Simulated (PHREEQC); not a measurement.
Model water analysis in mmol/kgw, 25 °C, pH 7.55, pe 10.2: Na 80.6; K 17.6; Ca 10.7; Mg 25.4; Cl 130; S(6) 15.6; Alkalinity (meq/kgw) 0.254; F 0.157; Li 0.0179; Ba 0.02; Cu(2) 0.0566; Sr 0.0446.

Valence states are taken as typed.

Equilibrium calculation in PHREEQC: ion-association model, wateq4f.dat.

```json
[
 {"quantity": "ionic strength (mol/kgw)", "before": "0.192", "after": "0.219"},
 {"quantity": "Ca+2 (mol/kgw)", "before": "0.00923", "after": "0.00715"},
 {"quantity": "SO4-2 (mol/kgw)", "before": "0.00862", "after": "0.0294"},
 {"quantity": "MgSO4 (mol/kgw)", "before": "0.00419", "after": "0.00973"},
 {"quantity": "CaSO4 (mol/kgw)", "before": "0.00146", "after": "0.00354"},
 {"quantity": "SI of Fluorite (CaF2)", "before": "-0.19", "after": "-0.25"},
 {"quantity": "SI of Gypsum (CaSO4:2H2O)", "before": "-0.54", "after": "-0.15"}
]
```

Task: Name the change that produced these shifts.
(A) temperature from 25 to 70 °C at the same typed pH
(B) pH from 7.55 to 8.05 at the same alkalinity
(C) S(6) from 15.6 to 46.8 mmol/kgw

Result: C, S(6) from 15.6 to 46.8 mmol/kgw

Precipitation was switched off in this run. Some of these states are supersaturated (in Barite, Atacamite, for instance). The database's constant for dissolved Cu(OH)2 is higher than later reviews accept.
